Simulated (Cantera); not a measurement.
Predominance diagram of Ca at 1850 K against the partial pressures of O₂ and Br₂ (log10, bar). Standard-state values (1 bar) from the NASA 1993 polynomials, evaluated with Cantera. Candidates: Ca(l), CaBr₂(l), CaO(s). Only these pure phases compete in this equilibrium. Not in the tables: oxide halides.

### Question
Which phase is stable at these pairs, and which metal-bearing vapour leads over it? (-10.6, 1); (-3.6, -2); (-0.2, 1); (-21, 0); (-4.8, -5); (-17.5, 0); (-8.3, 1)

### Answer
| log p(O₂) | log p(Br₂) | phase | chief vapour | log p (bar) |
|---|---|---|---|---|
| -10.6 | 1 | CaBr₂(l) | CaBr₂ | -0.6 |
| -3.6 | -2 | CaBr₂(l) | CaBr₂ | -0.6 |
| -0.2 | 1 | CaBr₂(l) | CaBr₂ | -0.6 |
| -21 | 0 | CaBr₂(l) | CaBr₂ | -0.6 |
| -4.8 | -5 | CaO(s) | CaBr₂ | -2.3 |
| -17.5 | 0 | CaBr₂(l) | CaBr₂ | -0.6 |
| -8.3 | 1 | CaBr₂(l) | CaBr₂ | -0.6 |
